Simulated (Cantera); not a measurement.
Input: 1 mol NiS, a varied amount of H₂, equilibrated at 7.43 Torr.

Points: T (K) = 825, 925, 1025, 1125, 1225, 1325, 1425, 1525, 1625, 1725, 1825; n(H2) (mol) = 15, 18, 21, 25, 31, 37, 44, 53, 64, 77, 93, 110, 140.

Cantera's Mixture.equilibrate('TP', solver="vcs", rtol=1e-11, max_steps=5000) on the NASA tables stopped like this:

```
ERROR: FAILURE its = 5001!

*******************************************************************************
CanteraError thrown by MultiPhase::equilibrate:
VCS solver failed. Return code: -1
*******************************************************************************
```

What got this run through?

One answer among several that fit: The failure is numerical, not chemical. The same input converged with solver="gibbs", rtol=1e-10, max_steps=50000, and the result passed a check of the equilibrium conditions:
```
    825         15  Ni3S2(I)
    825         18  Ni3S2(I)
    825         21  Ni3S2(I)
    825         25  Ni3S2(I)
    825         31  Ni3S2(I)
    825         37  Ni3S2(I)
    825         44  Ni3S2(I)
    825         53  Ni3S2(I)
    825         64  Ni3S2(I)
    825         77  Ni3S2(I)
    825         93  Ni3S2(I)
    825        110  Ni3S2(I)
    825        140  Ni3S2(I)
    925         15  Ni3S2(II)
    925         18  Ni3S2(II)
    925         21  Ni3S2(II)
    925         25  Ni3S2(II)
    925         31  Ni3S2(II)
    925         37  Ni3S2(II)
    925         44  Ni3S2(II)
    925         53  Ni3S2(II)
    925         64  Ni3S2(II)
    925         77  Ni3S2(II)
    925         93  Ni3S2(II)
    925        110  Ni3S2(II)
    925        140  Ni3S2(II)
   1025         15  Ni3S2(II)
   1025         18  Ni3S2(II)
   1025         21  Ni3S2(II)
   1025         25  Ni3S2(II)
   1025         31  Ni3S2(II)
   1025         37  Ni3S2(II)
   1025         44  Ni3S2(II)
   1025         53  Ni3S2(II)
   1025         64  Ni3S2(II)
   1025         77  Ni3S2(II)
   1025         93  Ni(cr) + Ni3S2(II)
   1025        110  Ni(cr) + Ni3S2(II)
   1025        140  Ni(cr) + Ni3S2(II)
   1125         15  Ni3S2(L)
   1125         18  Ni3S2(L)
   1125         21  Ni3S2(L)
   1125         25  Ni3S2(L)
   1125         31  Ni3S2(L)
   1125         37  Ni3S2(L)
   1125         44  Ni3S2(L)
   1125         53  Ni3S2(L)
   1125         64  Ni(cr) + Ni3S2(L)
   1125         77  Ni(cr) + Ni3S2(L)
   1125         93  Ni(cr) + Ni3S2(L)
   1125        110  Ni(cr) + Ni3S2(L)
   1125        140  Ni(cr) + Ni3S2(L)
   1225         15  Ni3S2(L)
   1225         18  Ni3S2(L)
   1225         21  Ni3S2(L)
   1225         25  Ni3S2(L)
   1225         31  Ni3S2(L)
   1225         37  Ni3S2(L)
   1225         44  Ni3S2(L)
   1225         53  Ni(cr) + Ni3S2(L)
   1225         64  Ni(cr) + Ni3S2(L)
   1225         77  Ni(cr) + Ni3S2(L)
   1225         93  Ni(cr) + Ni3S2(L)
   1225        110  Ni(cr) + Ni3S2(L)
   1225        140  Ni(cr)
   1325         15  Ni3S2(L)
   1325         18  Ni3S2(L)
   1325         21  Ni3S2(L)
   1325         25  Ni3S2(L)
   1325         31  Ni3S2(L)
   1325         37  Ni(cr) + Ni3S2(L)
   1325         44  Ni(cr) + Ni3S2(L)
   1325         53  Ni(cr) + Ni3S2(L)
   1325         64  Ni(cr) + Ni3S2(L)
   1325         77  Ni(cr) + Ni3S2(L)
   1325         93  Ni(cr) + Ni3S2(L)
   1325        110  Ni(cr)
   1325        140  Ni(cr)
   1425         15  Ni3S2(L)
   1425         18  Ni3S2(L)
   1425         21  Ni3S2(L)
   1425         25  Ni3S2(L)
   1425         31  Ni(cr) + Ni3S2(L)
   1425         37  Ni(cr) + Ni3S2(L)
   1425         44  Ni(cr) + Ni3S2(L)
   1425         53  Ni(cr) + Ni3S2(L)
   1425         64  Ni(cr) + Ni3S2(L)
   1425         77  Ni(cr) + Ni3S2(L)
   1425         93  Ni(cr)
   1425        110  Ni(cr)
   1425        140  Ni(cr)
   1525         15  Ni3S2(L)
   1525         18  Ni3S2(L)
   1525         21  Ni(cr) + Ni3S2(L)
   1525         25  Ni(cr) + Ni3S2(L)
   1525         31  Ni(cr) + Ni3S2(L)
   1525         37  Ni(cr) + Ni3S2(L)
   1525         44  Ni(cr) + Ni3S2(L)
   1525         53  Ni(cr) + Ni3S2(L)
   1525         64  Ni(cr)
   1525         77  Ni(cr)
   1525         93  Ni(cr)
   1525        110  Ni(cr)
   1525        140  Ni(cr)
   1625         15  Ni(cr) + Ni3S2(L)
   1625         18  Ni(cr) + Ni3S2(L)
   1625         21  Ni(cr) + Ni3S2(L)
   1625         25  Ni(cr) + Ni3S2(L)
   1625         31  Ni(cr) + Ni3S2(L)
   1625         37  Ni(cr) + Ni3S2(L)
   1625         44  Ni(cr)
   1625         53  Ni(cr)
   1625         64  Ni(cr)
   1625         77  Ni(cr)
   1625         93  Ni(cr)
   1625        110  Ni(cr)
   1625        140  Ni(cr)
   1725         15  Ni(cr) + Ni3S2(L)
   1725         18  Ni(cr) + Ni3S2(L)
   1725         21  Ni(cr) + Ni3S2(L)
   1725         25  Ni(cr)
   1725         31  Ni(cr)
   1725         37  Ni(cr)
   1725         44  Ni(cr)
   1725         53  Ni(cr)
   1725         64  Ni(cr)
   1725         77  Ni(cr)
   1725         93  Ni(cr)
   1725        110  Ni(cr)
   1725        140  Ni(cr)
   1825         15  Ni(L)
   1825         18  Ni(L)
   1825         21  Ni(L)
   1825         25  Ni(L)
   1825         31  Ni(L)
   1825         37  Ni(L)
   1825         44  Ni(L)
   1825         53  Ni(L)
   1825         64  Ni(L)
   1825         77  Ni(L)
   1825         93  Ni(L)
   1825        110  Ni(L)
   1825        140  Ni(L)
```

The gas is ideal and each condensed phase is pure. Metal and sulfide melt together well below either melting point, which pure phases cannot show. Mutual solubility and eutectic melting of coexisting phases are not modelled.
